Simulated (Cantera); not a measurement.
Reactions in the system Cl-O-Ti

Standard-state values (1 bar) from the NASA 1993 polynomials, evaluated with Cantera. Values are per mole of reaction as written; species without (g) are pure solids or liquids, kept so even where they would boil at 1 bar. TiO: taken at fixed stoichiometry.

Ti + 3 Cl(g) = TiCl₃

| T (K) | ΔH° (kJ) | ΔS° (J/K) | ΔG° (kJ) | log10 K |
|---|---|---|---|---|
| 300 | -1085.7 | -386.5 | -969.7 | 168.84 |
| 350 | -1085.3 | -385.6 | -950.4 | 141.84 |
| 360 | -1085.3 | -385.4 | -946.5 | 137.34 |
| 370 | -1085.2 | -385.3 | -942.7 | 133.08 |
| 380 | -1085.2 | -385.1 | -938.8 | 129.05 |
| 390 | -1085.1 | -385.0 | -935.0 | 125.22 |
| 400 | -1085.1 | -384.8 | -931.1 | 121.59 |
| 410 | -1085.0 | -384.7 | -927.3 | 118.14 |
| 420 | -1085.0 | -384.6 | -923.4 | 114.84 |
| 430 | -1084.9 | -384.5 | -919.6 | 111.71 |
| 440 | -1084.9 | -384.4 | -915.8 | 108.71 |

O(g) + 2 TiO = Ti₂O₃

```tsv
T (K)	ΔH° (kJ)	ΔS° (J/K)	ΔG° (kJ)	log10 K
300	-684.7	-153.1	-638.7	111.21
350	-684.9	-153.8	-631.1	94.18
360	-684.9	-153.8	-629.5	91.34
370	-684.9	-153.8	-628.0	88.65
380	-684.9	-153.8	-626.4	86.11
390	-684.8	-153.7	-624.9	83.69
400	-684.8	-153.6	-623.4	81.40
410	-684.7	-153.4	-621.8	79.22
420	-684.6	-153.1	-620.3	77.14
430	-684.5	-152.8	-618.8	75.16
440	-684.3	-152.5	-617.2	73.27
```

Cl₂(g) + 2 TiCl₃(g) = 2 TiCl₄

| T (K) | ΔH° (kJ) | ΔS° (J/K) | ΔG° (kJ) | log10 K |
|---|---|---|---|---|
| 300 | -529.5 | -351.3 | -424.1 | 73.84 |
| 350 | -524.1 | -334.7 | -407.0 | 60.74 |
| 360 | -523.1 | -331.8 | -403.6 | 58.57 |
| 370 | -522.1 | -329.0 | -400.3 | 56.52 |
| 380 | -521.0 | -326.2 | -397.1 | 54.58 |
| 390 | -520.0 | -323.6 | -393.8 | 52.74 |
| 400 | -519.0 | -321.1 | -390.6 | 51.00 |
| 410 | -518.0 | -318.6 | -387.4 | 49.35 |
| 420 | -517.0 | -316.2 | -384.2 | 47.78 |
| 430 | -516.1 | -313.9 | -381.1 | 46.29 |
| 440 | -515.1 | -311.7 | -377.9 | 44.87 |
